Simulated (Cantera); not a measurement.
What does this Cantera script print?

```python
import numpy as np
import cantera as ct

gas = ct.Solution("gri30.yaml")
gas.TPX = 1450, 1000000, {'C2H4': 1, 'O2': 6.67, 'N2': 25.1}
reactor = ct.IdealGasConstPressureReactor(gas, energy="on", clone=False)
net = ct.ReactorNet([reactor])
net.rtol, net.atol = 1e-08, 1e-16
show = ['C2H4', 'O2', 'CH2CO', 'CH4', 'NO', 'NO2', 'N2O']
times = np.geomspace(3e-06, 0.3, 15)

steps = ct.SolutionArray(gas, extra=["t"])
rows = []
print(f"{'t/s':>10s}{'T/K':>9s}{'P/Pa':>11s}" + "".join(f"{s:>11s}" for s in show))
for t in times:
    while net.time < t:
        t_next = net.step()
        steps.append(gas.state, t=t_next)
    rows.append([np.interp(t, steps.t, y) for y in (steps.T, steps.P, *steps(*show).X.T)])
    print(f"{t:10.3e}{rows[-1][0]:9.1f}{rows[-1][1]:11.4g}" + "".join(f"{x:11.3e}" for x in rows[-1][2:]))
rate = np.gradient(steps.T, steps.t)
print("integrator steps:", len(steps.t))
if steps.T.max() > steps.T[0] + 200:
    print(f"time of steepest temperature rise: {steps.t[rate.argmax()]:.4e} s")
gas.TPX = 1450, 1000000, {'C2H4': 1, 'O2': 6.67, 'N2': 25.1}
gas.equilibrate("HP")
print(f"equilibrium (HP): T = {gas.T:.1f} K  " + "  ".join(f"{s} {gas[s].X[0]:.3e}" for s in show))
```

It prints:

```
       t/s      T/K       P/Pa       C2H4         O2      CH2CO        CH4         NO        NO2        N2O
 3.000e-06   1450.0      1e+06  3.051e-02  2.035e-01  1.379e-07  3.576e-09  3.855e-16  6.203e-21  1.168e-12
 6.828e-06   1450.3      1e+06  3.044e-02  2.034e-01  3.062e-05  9.443e-07  2.960e-13  7.105e-16  1.700e-10
 1.554e-05   2224.0      1e+06  1.853e-18  1.160e-01  7.877e-12  3.441e-14  1.846e-05  7.531e-08  3.396e-06
 3.536e-05   2441.6      1e+06  7.030e-25  1.110e-01  3.490e-17  9.542e-17  1.102e-04  2.878e-07  3.125e-06
 8.048e-05   2459.5      1e+06  1.876e-26  1.108e-01  2.300e-18  1.039e-17  2.203e-04  4.689e-07  2.448e-06
 1.832e-04   2459.3      1e+06  2.581e-28  1.106e-01  3.172e-20  2.978e-19  4.520e-04  9.605e-07  2.437e-06
 4.168e-04   2458.3      1e+06  1.942e-29  1.104e-01  2.183e-21  1.628e-19  9.676e-04  2.057e-06  2.432e-06
 9.487e-04   2456.1      1e+06  1.842e-29  1.098e-01  2.088e-21  1.588e-19  2.081e-03  4.424e-06  2.423e-06
 2.159e-03   2451.7      1e+06  1.677e-29  1.088e-01  1.936e-21  1.509e-19  4.309e-03  9.162e-06  2.410e-06
 4.914e-03   2444.4      1e+06  1.431e-29  1.069e-01  1.700e-21  1.384e-19  8.010e-03  1.702e-05  2.402e-06
 1.118e-02   2436.4      1e+06  1.198e-29  1.050e-01  1.468e-21  1.256e-19  1.204e-02  2.556e-05  2.410e-06
 2.545e-02   2432.7      1e+06  1.102e-29  1.040e-01  1.369e-21  1.200e-19  1.391e-02  2.953e-05  2.420e-06
 5.792e-02   2432.4      1e+06  1.094e-29  1.039e-01  1.361e-21  1.195e-19  1.408e-02  2.990e-05  2.421e-06
 1.318e-01   2432.4      1e+06  1.094e-29  1.039e-01  1.361e-21  1.195e-19  1.408e-02  2.990e-05  2.421e-06
 3.000e-01   2432.4      1e+06  1.094e-29  1.039e-01  1.361e-21  1.195e-19  1.408e-02  2.990e-05  2.421e-06
integrator steps: 1687
time of steepest temperature rise: 1.1496e-05 s
equilibrium (HP): T = 2432.4 K  C2H4 1.435e-29  O2 1.039e-01  CH2CO 2.032e-21  CH4 1.798e-19  NO 1.408e-02  NO2 2.990e-05  N2O 2.421e-06
```

Detailed kinetics in Cantera: GRI-Mech 3.0 (53 species, 325 reactions). GRI-Mech 3.0 was tuned for natural gas; its chemistry of ethylene as a main component is partial and can be far from experiment.
